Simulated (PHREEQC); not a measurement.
PHREEQC input (ion-association model, wateq4f.dat):

```
SOLUTION 1
  temp 45
  units mol/kgw
  pH 7 charge
  Cl 0.034
  Pb 0.017
  N(5) 0.1425
  K 0.0045
  Cu(2) 0.069
END
```

Output (species under 1e-12 mol/kgw left out):

```
Initial solution 1.

-----------------------------Solution composition------------------------------

	Elements           Molality       Moles

	Cl                3.400e-02   3.400e-02
	Cu(2)             6.900e-02   6.900e-02
	K                 4.500e-03   4.500e-03
	N(5)              1.425e-01   1.425e-01
	Pb                1.700e-02   1.700e-02

----------------------------Description of solution----------------------------

                                       pH  =   4.071      Charge balance
                                       pe  =   4.000
                        Activity of water  =   0.996
                 Ionic strength (mol/kgw)  =   2.384e-01
                       Mass of water (kg)  =   1.000e+00
                 Total alkalinity (eq/kg)  =  -1.339e-16
                       Temperature (°C)  =  45.00
                  Electrical balance (eq)  =   2.299e-13
 Percent error, 100*(Cat-|An|)/(Cat+|An|)  =   0.00
                               Iterations  =  10
                                  Total H  = 1.110126e+02
                                  Total O  = 5.593382e+01

----------------------------Distribution of species----------------------------

                                               Log       Log       Log    mole V
   Species          Molality    Activity  Molality  Activity     Gamma  cm³/mol

   H+              1.081e-04   8.489e-05    -3.966    -4.071    -0.105      0.00
   OH-             6.736e-10   4.608e-10    -9.172    -9.337    -0.165     (0)
   H2O             5.551e+01   9.957e-01     1.744    -0.002     0.000     18.19
Cl            3.400e-02
   Cl-             2.651e-02   1.828e-02    -1.577    -1.738    -0.161     (0)
   PbCl+           3.863e-03   2.826e-03    -2.413    -2.549    -0.136     (0)
   CuCl+           3.459e-03   2.411e-03    -2.461    -2.618    -0.157     (0)
   PbCl2           5.462e-05   5.770e-05    -4.263    -4.239     0.024     (0)
   CuCl2           2.744e-05   2.899e-05    -4.562    -4.538     0.024     (0)
   PbCl3-          1.286e-06   9.408e-07    -5.891    -6.026    -0.136     (0)
   PbCl4-2         3.322e-08   9.511e-09    -7.479    -8.022    -0.543     (0)
   CuCl3-          3.761e-09   2.621e-09    -8.425    -8.582    -0.157     (0)
   CuCl4-2         1.381e-12   3.707e-13   -11.860   -12.431    -0.571     (0)
Cu(2)         6.900e-02
   Cu+2            6.541e-02   1.956e-02    -1.184    -1.709    -0.524     (0)
   CuCl+           3.459e-03   2.411e-03    -2.461    -2.618    -0.157     (0)
   Cu2(OH)2+2      5.174e-05   1.481e-05    -4.286    -4.829    -0.543     (0)
   CuCl2           2.744e-05   2.899e-05    -4.562    -4.538     0.024     (0)
   CuOH+           3.292e-06   2.295e-06    -5.482    -5.639    -0.157     (0)
   Cu(OH)2         5.323e-08   5.623e-08    -7.274    -7.250     0.024     (0)
   CuCl3-          3.761e-09   2.621e-09    -8.425    -8.582    -0.157     (0)
   CuCl4-2         1.381e-12   3.707e-13   -11.860   -12.431    -0.571     (0)
K             4.500e-03
   K+              4.500e-03   3.104e-03    -2.347    -2.508    -0.161     (0)
N(5)          1.425e-01
   NO3-            1.379e-01   9.243e-02    -0.860    -1.034    -0.174     (0)
   PbNO3+          4.559e-03   3.335e-03    -2.341    -2.477    -0.136     (0)
Pb            1.700e-02
   Pb+2            8.520e-03   2.439e-03    -2.070    -2.613    -0.543     (0)
   PbNO3+          4.559e-03   3.335e-03    -2.341    -2.477    -0.136     (0)
   PbCl+           3.863e-03   2.826e-03    -2.413    -2.549    -0.136     (0)
   PbCl2           5.462e-05   5.770e-05    -4.263    -4.239     0.024     (0)
   PbCl3-          1.286e-06   9.408e-07    -5.891    -6.026    -0.136     (0)
   PbOH+           7.627e-07   5.579e-07    -6.118    -6.253    -0.136     (0)
   Pb2OH+3         5.080e-07   3.047e-08    -6.294    -7.516    -1.222     (0)
   PbCl4-2         3.322e-08   9.511e-09    -7.479    -8.022    -0.543     (0)
   Pb(OH)2         2.410e-12   2.546e-12   -11.618   -11.594     0.024     (0)

------------------------------Saturation indices-------------------------------

  Phase               SI** log IAP   log K(318 K,   1 atm)

  Atacamite         0.57      7.05    6.48  Cu2(OH)3Cl
  Cotunnite        -1.58     -6.09   -4.51  PbCl2
  Cu(OH)2          -1.51      6.43    7.94  Cu(OH)2
  Cu2(OH)3NO3      -0.68      7.76    8.44  Cu2(OH)3NO3
  H2(g)           -16.14    -19.37   -3.23  H2
  H2O(g)           -1.03     -0.00    1.03  H2O
  Litharge         -6.44      5.53   11.97  PbO
  Massicot         -6.61      5.53   12.14  PbO
  Melanothallite   -8.35     -5.18    3.16  CuCl2
  Minium          -36.23     32.72   68.96  Pb3O4
  O2(g)           -44.58    -47.59   -3.01  O2
  Pb(OH)2          -1.98      5.53    7.51  Pb(OH)2
  Pb2O(OH)2       -15.15     11.05   26.20  PbO:Pb(OH)2
  Pb2O3           -33.84     27.20   61.04  Pb2O3
  PbMetal         -14.90    -10.61    4.29  Pb
  PbO:0.3H2O       -7.45      5.53   12.98  PbO:0.33H2O
  Plattnerite     -24.37     21.67   46.04  PbO2
  Tenorite         -0.49      6.43    6.92  CuO

**For a gas, SI = log10(fugacity). Fugacity = pressure * phi / 1 atm.
  For ideal gases, phi = 1.
```

This is a speciation only: nothing precipitates in the calculation. Saturation is exceeded, for instance for Atacamite; the values hold only as long as no solid forms. At this temperature some constants are extrapolated from 25 °C, and those without enthalpy data are left unchanged. Rows of some solids may be left out of the saturation table. The pe isn't typed and stays at its default of 4, so the indices of metals, sulfur and redox gases mean little. Solids whose constants lack an enthalpy keep their 25 °C log K in the table.
